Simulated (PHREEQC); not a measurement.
PHREEQC input (ion-association model, wateq4f.dat):

```
SOLUTION_SPECIES
  PO4-3 + 3H+ = H3PO4  # constants of phreeqc.dat
    -log_k 21.721
    -delta_h -10.1 kJ
SOLUTION 1
  temp 20
  units mol/kgw
  pH 7 charge
  F 0.1729
  N(-3) 0.059
  Si 0.0089
  P 6.4e-05
END
```

Output (species under 1e-10 mol/kgw left out):

```
Initial solution 1.

-----------------------------Solution composition------------------------------

	Elements           Molality       Moles

	F                 1.729e-01   1.729e-01
	N(-3)             5.900e-02   5.900e-02
	P                 6.400e-05   6.400e-05
	Si                8.900e-03   8.900e-03

----------------------------Description of solution----------------------------

                                       pH  =   2.862      Charge balance
                                       pe  =   4.000
                        Activity of water  =   0.997
                 Ionic strength (mol/kgw)  =   6.953e-02
                       Mass of water (kg)  =   1.000e+00
                 Total alkalinity (eq/kg)  =  -1.140e-01
                       Temperature (°C)  =  20.00
                  Electrical balance (eq)  =   3.389e-14
 Percent error, 100*(Cat-|An|)/(Cat+|An|)  =   0.00
                               Iterations  =  14
                                  Total H  = 1.113269e+02
                                  Total O  = 5.550647e+01

----------------------------Distribution of species----------------------------

                                               Log       Log       Log    mole V
   Species          Molality    Activity  Molality  Activity     Gamma  cm³/mol

   H+              1.631e-03   1.373e-03    -2.787    -2.862    -0.075      0.00
   H2O             5.551e+01   9.971e-01     1.744    -0.001     0.000     18.05
F             1.729e-01
   HF              5.237e-02   5.321e-02    -1.281    -1.274     0.007     (0)
   F-              3.577e-02   2.826e-02    -1.446    -1.549    -0.102     (0)
   SiF6-2          8.900e-03   3.775e-03    -2.051    -2.423    -0.373     (0)
   H2F2            8.677e-03   8.817e-03    -2.062    -2.055     0.007     (0)
   HF2-            7.004e-03   5.533e-03    -2.155    -2.257    -0.102     (0)
N(-3)         5.900e-02
   NH4+            5.900e-02   4.741e-02    -1.229    -1.324    -0.095     (0)
   NH3             1.374e-08   1.374e-08    -7.862    -7.862     0.000     (0)
P             6.400e-05
   H2PO4-          5.556e-05   4.506e-05    -4.255    -4.346    -0.091     (0)
   H3PO4           8.435e-06   8.571e-06    -5.074    -5.067     0.007     (0)
   HPO4-2          4.671e-09   1.981e-09    -8.331    -8.703    -0.373     (0)
Si            8.900e-03
   SiF6-2          8.900e-03   3.775e-03    -2.051    -2.423    -0.373     (0)

------------------------------Saturation indices-------------------------------

  Phase               SI** log IAP   log K(293 K,   1 atm)

  Chalcedony       -8.46    -12.07   -3.61  SiO2
  Cristobalite     -8.41    -12.07   -3.66  SiO2
  H2(g)           -13.72    -16.85   -3.13  H2
  H2O(g)           -1.64     -0.00    1.64  H2O
  NH3(g)           -9.73     -7.86    1.87  NH3
  O2(g)           -57.46    -60.32   -2.85  O2
  Quartz           -8.01    -12.07   -4.06  SiO2
  Silicagel        -8.99    -12.07   -3.07  SiO2
  SiO2(a)          -9.31    -12.07   -2.75  SiO2

**For a gas, SI = log10(fugacity). Fugacity = pressure * phi / 1 atm.
  For ideal gases, phi = 1.
```

No solid was allowed to form. wateq4f.dat counts part of the HF as a dimer, H2F2, which phreeqc.dat doesn't know; its constant is uncertain. H3PO4, which wateq4f.dat lacks, is added to it with the constant of phreeqc.dat. SiF6-2 is the database's only silicon fluoride. Rows of some solids may be left out of the saturation table. The pe isn't typed and stays at its default of 4, so the indices of metals, sulfur and redox gases mean little.
